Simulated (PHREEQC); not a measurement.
Part of a PHREEQC output (ion-association model, wateq4f.dat) (species under 1e-09 mol/kgw left out):

```
Initial solution 1.

-----------------------------Solution composition------------------------------

	Elements           Molality       Moles

	Cd                1.900e-04   1.900e-04
	Cl                2.538e-02   2.538e-02
	S(-2)             5.400e-04   5.400e-04

----------------------------Description of solution----------------------------

                                       pH  =   1.661      Charge balance
                                       pe  =   4.000
                        Activity of water  =   0.999
                 Ionic strength (mol/kgw)  =   2.538e-02
                       Mass of water (kg)  =   1.000e+00
                 Total alkalinity (eq/kg)  =  -2.500e-02
                       Temperature (°C)  =  85.00
                  Electrical balance (eq)  =   1.907e-11
 Percent error, 100*(Cat-|An|)/(Cat+|An|)  =   0.00
                               Iterations  =   9
                                  Total H  = 1.110385e+02
                                  Total O  = 5.550622e+01

----------------------------Distribution of species----------------------------

                                               Log       Log       Log    mole V
   Species          Molality    Activity  Molality  Activity     Gamma  cm³/mol

   H+              2.518e-02   2.183e-02    -1.599    -1.661    -0.062      0.00
   H2O             5.551e+01   9.991e-01     1.744    -0.000     0.000     18.60
Cd            1.900e-04
   CdHS+           1.777e-04   1.495e-04    -3.750    -3.825    -0.075     (0)
   CdCl+           5.915e-06   4.976e-06    -5.228    -5.303    -0.075     (0)
   Cd+2            4.143e-06   2.076e-06    -5.383    -5.683    -0.300     (0)
   Cd(HS)2         1.659e-06   1.669e-06    -5.780    -5.778     0.003     (0)
   CdCl2           5.266e-07   5.297e-07    -6.278    -6.276     0.003     (0)
   CdCl3-          1.791e-08   1.507e-08    -7.747    -7.822    -0.075     (0)
Cl            2.538e-02
   Cl-             2.537e-02   2.125e-02    -1.596    -1.673    -0.077     (0)
   CdCl+           5.915e-06   4.976e-06    -5.228    -5.303    -0.075     (0)
   CdCl2           5.266e-07   5.297e-07    -6.278    -6.276     0.003     (0)
   CdCl3-          1.791e-08   1.507e-08    -7.747    -7.822    -0.075     (0)
S(-2)         5.400e-04
   H2S             3.589e-04   3.610e-04    -3.445    -3.442     0.003     (0)
   CdHS+           1.777e-04   1.495e-04    -3.750    -3.825    -0.075     (0)
   Cd(HS)2         1.659e-06   1.669e-06    -5.780    -5.778     0.003     (0)
   HS-             5.821e-09   4.871e-09    -8.235    -8.312    -0.077     (0)

------------------------------Saturation indices-------------------------------

  Phase               SI** log IAP   log K(358 K,   1 atm)

  Cd(gamma)       -25.05    -13.68   11.36  Cd
  Cd(OH)2         -16.01     -2.36   13.65  Cd(OH)2
  Cd(OH)2(a)      -13.54     -2.36   11.18  Cd(OH)2
  CdCl2            -7.80     -9.03   -1.23  CdCl2
  CdCl2:2.5H2O     -7.30     -9.03   -1.73  CdCl2:2.5H2O
  CdCl2:H2O        -7.10     -9.03   -1.93  CdCl2:H2O
  CdMetal         -24.96    -13.68   11.28  Cd
  CdOHCl           -8.31     -5.70    2.61  CdOHCl
  Greenockite       1.59    -12.33  -13.92  CdS
  H2(g)           -11.32    -14.69   -3.37  H2
  H2O(g)           -0.22     -0.00    0.22  H2O
  H2S(g)           -1.88     -3.44   -1.56  H2S
  Monteponite     -13.09     -2.36   10.73  CdO
  O2(g)           -43.78    -46.89   -3.11  O2
  Sulfur            3.97    -10.08  -14.06  S

**For a gas, SI = log10(fugacity). Fugacity = pressure * phi / 1 atm.
  For ideal gases, phi = 1.
```

What share of the S does its main species hold, and what mean charge does dissolved S carry?

H2S holds 66 % of the S; over all its species the charge per S is 0.33.

Precipitation was switched off in this run. Examples of supersaturated solids here: Greenockite. Others may be too. Away from 25 °C the constants follow the database's enthalpies or fits; those with neither stay at their 25 °C values. The polysulfide entries of wateq4f.dat were taken out for this run. Rows of some solids may be left out of the saturation table. The pe isn't typed and stays at its default of 4, so the indices of metals, sulfur and redox gases mean little. Solids whose constants lack an enthalpy keep their 25 °C log K in the table.
